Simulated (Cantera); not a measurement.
Cantera with NASA thermochemical tables; ideal gases at 1 bar, condensed phases pure. Values are per mole of reaction as written; species without (g) are pure solids or liquids, kept so even where they would boil at 1 bar.

Q: Between 473 and 873 K, where is each reaction favourable under standard conditions?
- H2(g) + 2 N2O(g) + 8 Cr → 2 OH(g) + 4 Cr2N
- 12 H2(g) + 3 N2O(g) + 2 CrN → 8 NH3(g) + Cr2O3

A: 
- H2(g) + 2 N2O(g) + 8 Cr → 2 OH(g) + 4 Cr2N: ΔG° is -525 kJ at 473 K and -483 kJ at 873 K; it stays negative (K > 1). ΔH° is -569 kJ and ΔS° -99 J/K at 873 K.
- 12 H2(g) + 3 N2O(g) + 2 CrN → 8 NH3(g) + Cr2O3: ΔG° is -1184 kJ at 473 K and -867 kJ at 873 K; it stays negative (K > 1). ΔH° is -1581 kJ and ΔS° -818 J/K at 873 K.
